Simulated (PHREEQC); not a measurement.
Consider water at 20 °C with 0.01 mol Ag2SO4, 0.00011 mol KNO3 and 0.02 mol Cu(NO3)2 per kg of water. Closed to the air; pH follows from the charge balance.

Computed with PHREEQC (ion-association model, wateq4f.dat).

### Question
Give the saturation index SI = log(IAP/K) of Tenorite (CuO), Brochantite (Cu4(OH)6SO4), Cu2(OH)3NO3 (Cu2(OH)3NO3), Chalcanthite (CuSO4:5H2O), Antlerite (Cu3(OH)4SO4), Cu(OH)2 (Cu(OH)2), before anything precipitates. Which could form?

### Answer
Tenorite -0.47; Brochantite +1.92; Cu2(OH)3NO3 -1.03; Chalcanthite -2.11; Antlerite +1.63; Cu(OH)2 -1.49. Supersaturated: Brochantite, Antlerite. (pH 4.74.)
